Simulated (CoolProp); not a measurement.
A single-stage vapour-compression cycle with the fluid: evaporating at 319.15 K (dew point), condensing at 384.15 K (bubble point), superheat 5 K, subcooling 5 K, compressor efficiency 0.75, no pressure losses. The same conditions are run with several fluids, on thermodynamics alone (safety and materials aside).

Values from CoolProp's reference Helmholtz-energy equation of state of each fluid (1-butene: Lemmon 2005; R1336mzz(Z): McLinden 2020; trans-2-butene: Lemmon 2005; diethyl ether: Thol 2014; n-heptane: Span 2003; benzene: Thol 2012).

Rank 1-butene, R1336mzz(Z), trans-2-butene, diethyl ether, n-heptane, benzene by cooling COP, highest first.

benzene (3.10), n-heptane (2.73), diethyl ether (2.63), trans-2-butene (2.52), R1336mzz(Z) (2.42), 1-butene (2.40)

```tsv
fluid	pressure ratio	discharge temperature (K)	refrigerating effect (kJ/kg)	volumetric capacity (kJ/m³)
1-butene	4.08	391.9	184	2340
R1336mzz(Z)	5.77	384.2	82.9	848
trans-2-butene	4.30	391.6	207	2090
diethyl ether	5.56	384.2	204	892
n-heptane	9.06	384.2	213	129
benzene	7.75	404.9	311	283
```

The compression ends wet for: R1336mzz(Z); diethyl ether; n-heptane.
